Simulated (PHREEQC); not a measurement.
A made-up water analysis in mg/L, 25 °C, pH 5.7, pe 11.9: Na 1.55; K 0.00213; Ca 3.91; Mg 2.17; Cl 5.85; S(6) as SO4 11; Alkalinity as HCO3 2.72; Cd 0.078; Ni 0.643; Si as SiO2 0.0119; Ba 0.0194; O(0) (dissolved oxygen) 0.00516.

Valence states are taken as typed.

All values are PHREEQC results (ion-association model, wateq4f.dat), not measurements.

```csv
quantity,before,after
CO2 (mol/kgw),0.000202,0.000201
HCO3- (mol/kgw),4.63e-5,4.64e-5
Ni+2 (mol/kgw),1.06e-5,1.05e-5
MgSO4 (mol/kgw),1.78e-6,3.39e-6
CaSO4 (mol/kgw),1.66e-6,3.17e-6
SI of Barite (BaSO4),-0.96,-0.69
SI of Quartz (SiO2),-2.72,-2.72
```

Q: Which change was made?
A) all concentrations times 3 at the same typed pH
B) S(6) from 11 to 22 mg/L
C) pH from 5.7 to 6 at the same alkalinity

A: B, S(6) from 11 to 22 mg/L

This is a speciation only: nothing precipitates in the calculation.
